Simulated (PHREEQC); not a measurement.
Part of a PHREEQC output (ion-association model, phreeqc.dat) (species under 1e-09 mol/kgw left out):

```
Initial solution 1.

-----------------------------Solution composition------------------------------

	Elements           Molality       Moles

	K                 2.820e-05   2.820e-05
	N(-3)             2.600e-03   2.600e-03
	P                 9.400e-06   9.400e-06

----------------------------Description of solution----------------------------

                                       pH  =  10.482      Charge balance
                                       pe  =   4.000
    Specific Conductance (µS/cm,  20°C)  = 52
                        Density (g/cm³)  =   0.99819
                               Volume (L)  =   1.00186
                        Activity of water  =   1.000
                 Ionic strength (mol/kgw)  =   2.400e-04
                       Mass of water (kg)  =   1.000e+00
                 Total alkalinity (eq/kg)  =   2.619e-03
                       Temperature (°C)  =  20.00
                  Electrical balance (eq)  =  -8.740e-17
 Percent error, 100*(Cat-|An|)/(Cat+|An|)  =  -0.00
                               Iterations  =   8
                                  Total H  = 1.110207e+02
                                  Total O  = 5.550647e+01

----------------------------Distribution of species----------------------------

                                               Log       Log       Log    mole V
   Species          Molality    Activity  Molality  Activity     Gamma  cm³/mol

   OH-             2.115e-04   2.077e-04    -3.675    -3.682    -0.008     -4.34
   H2O             5.551e+01   1.000e+00     1.744    -0.000     0.000     18.05
K             2.820e-05
   K+              2.820e-05   2.770e-05    -4.550    -4.557    -0.008      8.82
N(-3)         2.600e-03
   NH3             2.398e-03   2.398e-03    -2.620    -2.620     0.000     24.19
   NH4+            2.022e-04   1.986e-04    -3.694    -3.702    -0.008     17.78
P             9.400e-06
   HPO4-2          9.270e-06   8.640e-06    -5.033    -5.064    -0.031      6.80
   PO4-3           1.252e-07   1.068e-07    -6.902    -6.971    -0.069    -22.94
   H2PO4-          4.801e-09   4.718e-09    -8.319    -8.326    -0.008     33.30

------------------------------Saturation indices-------------------------------

  Phase               SI** log IAP   log K(293 K,   1 atm)

  H2(g)           -29.00    -32.09   -3.09  H2
  H2O(g)           -1.63     -0.00    1.63  H2O
  NH3(g)           -4.52     -2.62    1.90  NH3
  O2(g)           -26.98    -29.84   -2.85  O2

**For a gas, SI = log10(fugacity). Fugacity = pressure * phi / 1 atm.
  For ideal gases, phi = 1.
```

Task: What share of the N does its main species hold, and what mean charge does dissolved N carry?

Result: NH3 holds 92 % of the N; over all its species the charge per N is 0.08.

This is a speciation only: nothing precipitates in the calculation. Species that the database lacks are ignored. Rows of some solids may be left out of the saturation table. The pe isn't typed and stays at its default of 4, so the indices of metals, sulfur and redox gases mean little.
